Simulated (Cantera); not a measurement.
Input (Python, Cantera) and output of one run.

```python
import numpy as np
import cantera as ct

gas_names = """
    N2 NO
""".split()
cond_names = """
    V2O4(I) V2O4(II) V2O4(L) VO(s) VO(L)
""".split()


# ... load() reads the species with a 1 bar reference pressure and builds the phases ...
species = {s.name: s for s in load("nasa_gas.yaml", gas_names) + load("nasa_condensed.yaml", cond_names)}
# Each term lists the table entries of one substance; the one whose range holds T is used.
reactions = {
    'V2O4 + N2(g) = 2 NO(g) + 2 VO':
        [(-1, ['V2O4(I)', 'V2O4(II)', 'V2O4(L)']), (-1, ['N2']), (2, ['NO']), (2, ['VO(s)', 'VO(L)'])],
}


def pick(names, T):
    return next(species[n] for n in names if species[n].thermo.min_temp <= T <= species[n].thermo.max_temp)


results = []
for label, terms in reactions.items():
    print(label)
    print("     T/K   dH/kJ  dS/(J/K)   dG/kJ   log10 K")
    for T in [300, 1223, 1248, 1273, 1298, 1323, 1348]:
        used = [(nu, pick(names, T)) for nu, names in terms]
        dH = sum(nu * s.thermo.h(T) for nu, s in used) / 1e6
        dS = sum(nu * s.thermo.s(T) for nu, s in used) / 1e3
        dG = dH - T * dS / 1e3
        logK = -dG * 1e6 / (ct.gas_constant * T * np.log(10))
        results.append((label, T, dH, dS, dG, logK, [s.name for _, s in used]))
        print(f"{T:8g} {dH:8.1f} {dS:8.1f} {dG:8.1f} {logK:8.2f}")
```

Result:

```
V2O4 + N2(g) = 2 NO(g) + 2 VO
     T/K   dH/kJ  dS/(J/K)   dG/kJ   log10 K
     300    746.2    204.5    684.8  -119.24
    1223    732.0    170.5    523.6   -22.36
    1248    732.0    170.4    519.3   -21.73
    1273    732.0    170.4    515.0   -21.13
    1298    731.9    170.4    510.8   -20.55
    1323    731.9    170.4    506.5   -20.00
    1348    731.9    170.4    502.3   -19.46
```

Cantera with NASA thermochemical tables; ideal gases at 1 bar, condensed phases pure. VO: taken at fixed stoichiometry. Condensed species are held in their standard states even where they would react or evaporate.
